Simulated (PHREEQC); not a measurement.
PHREEQC input (ion-association model, phreeqc.dat):

```
SOLUTION 1
  temp 25
  units mol/kgw
  pH 7 charge
  Cl 0.1
  K 0.1
END
```

Output:

```
Initial solution 1.

-----------------------------Solution composition------------------------------

	Elements           Molality       Moles

	Cl                1.000e-01   1.000e-01
	K                 1.000e-01   1.000e-01

----------------------------Description of solution----------------------------

                                       pH  =   6.981      Charge balance
                                       pe  =   4.000
    Specific Conductance (µS/cm,  25°C)  = 12491
                        Density (g/cm³)  =   1.00172
                               Volume (L)  =   1.00572
                        Activity of water  =   0.997
                 Ionic strength (mol/kgw)  =   1.000e-01
                       Mass of water (kg)  =   1.000e+00
                 Total alkalinity (eq/kg)  =   1.623e-18
                       Temperature (°C)  =  25.00
                  Electrical balance (eq)  =   1.438e-14
 Percent error, 100*(Cat-|An|)/(Cat+|An|)  =   0.00
                               Iterations  =   4
                                  Total H  = 1.110124e+02
                                  Total O  = 5.550622e+01

----------------------------Distribution of species----------------------------

                                               Log       Log       Log    mole V
   Species          Molality    Activity  Molality  Activity     Gamma  cm³/mol

   OH-             1.267e-07   9.648e-08    -6.897    -7.016    -0.118     -3.73
   H+              1.267e-07   1.046e-07    -6.897    -6.981    -0.083      0.00
   H2O             5.551e+01   9.966e-01     1.744    -0.001     0.000     18.07
Cl            1.000e-01
   Cl-             1.000e-01   7.666e-02    -1.000    -1.115    -0.115     18.34
H(0)          1.513e-25
   H2              7.563e-26   7.739e-26   -25.121   -25.111     0.010     28.61
K             1.000e-01
   K+              1.000e-01   7.642e-02    -1.000    -1.117    -0.117      9.24
O(0)          0.000e+00
   O2              0.000e+00   0.000e+00   -42.170   -42.160     0.010     30.40

------------------------------Saturation indices-------------------------------

  Phase               SI** log IAP   log K(298 K,   1 atm)

  H2(g)           -22.01    -25.11   -3.10  H2
  H2O(g)           -1.50     -0.00    1.50  H2O
  O2(g)           -39.27    -42.16   -2.89  O2
  Sylvite          -3.13     -2.23    0.90  KCl

**For a gas, SI = log10(fugacity). Fugacity = pressure * phi / 1 atm.
  For ideal gases, phi = 1.
```

This is a speciation only: nothing precipitates in the calculation. Rows of some solids may be left out of the saturation table. The pe isn't typed and stays at its default of 4, so the indices of metals, sulfur and redox gases mean little.
